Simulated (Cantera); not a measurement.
Input (Python, Cantera) and output of one run.

```python
import numpy as np
import cantera as ct

gas_names = """
    F FO FO2 F2 F2O FS2F,fluorodisu H HF HOF HO2 HSO3F H2 H2F2 H2O H2O2 H2S H2SO4 H3F3 H4F4 H5F5 H6F6
    H7F7 O OH O2 O3 S SF SF2 SF3 SF4 SF5 SF6 SH SO SOF2 SO2 SO2F2 SO3 S2 S2F2,thiothiony S2O S8
""".split()
cond_names = """
    H2O(s) H2O(L) H2SO4(L) S(cr1) S(cr2) S(L)
""".split()


# ... load() reads the species with a 1 bar reference pressure and builds the phases ...
atoms = {
    'SF6': {'S': 1, 'F': 6},
    'H2O': {'H': 2, 'O': 1},
    'H2': {'H': 2},
}
top_T = {}  # K; cautious upper limits of use, not melting points


# ... equilibrate(T, P, feed) seeds the gas with the atoms and calls Mixture.equilibrate('TP', solver="vcs", rtol=1e-11, max_steps=5000) ...
results = []
T = 3498  # K
P = 680000  # Pa
for m in [0.48, 0.71, 1, 1.6, 2.3, 3.4, 5.1]:
    feed = {'SF6': 1, 'H2O': m, 'H2': 0.41}  # mol
    mix = equilibrate(T, P, feed)
    results.append((T, P, feed, dict(zip(mix.species_names, mix.species_moles))))

top = {s: max(r[3][s] / sum(r[3][g] for g in gas_names) for r in results) for s in gas_names}
cols = sorted((s for s in top if top[s] > 1e-05), key=lambda s: -top[s])[:9]
seen = [c for c in cond_names if any(r[3].get(c, 0) > 1e-12 for r in results)]
print("log10 of partial pressures in bar; condensed amounts in mol")
print(f"{'n(H2O)':>10s}" + "".join(f"{s[:9]:>10s}" for s in cols + seen))
for T, P, feed, n in results:
    ng = sum(n[g] for g in gas_names)
    print(f"{feed['H2O']:10.4g}" + "".join(f"{np.log10(max(n[s] / ng * P / 1e5, 1e-99)):10.3f}" for s in cols)
          + "".join(f"{n.get(c, 0):10.4g}" for c in seen))
```

It prints:

```
log10 of partial pressures in bar; condensed amounts in mol
    n(H2O)        HF         F       H2O       SO2        OH        SO         H        O2        H2
      0.48     0.258     0.603    -5.281    -1.175    -3.401    -0.522    -2.678    -2.219    -4.895
      0.71     0.349     0.550    -4.822    -0.909    -3.087    -0.426    -2.534    -1.878    -4.607
         1     0.440     0.475    -4.327    -0.690    -2.758    -0.370    -2.368    -1.552    -4.275
       1.6     0.576     0.265    -3.376    -0.433    -2.153    -0.372    -2.022    -1.033    -3.583
       2.3     0.676    -0.210    -2.030    -0.318    -1.382    -0.453    -1.447    -0.642    -2.433
       3.4     0.651    -0.979    -0.488    -0.359    -0.583    -0.549    -0.703    -0.533    -0.945
       5.1     0.559    -1.283    -0.055    -0.453    -0.363    -0.650    -0.491    -0.516    -0.521
```

Cantera equilibrium calculation (NASA polynomials, part measured and part estimated; ideal gas, pure solids and liquids). The tables' values for SOF2, S2F2 (SSF2), SF3, FS2F (FSSF) are old estimates; treat these amounts as uncertain.
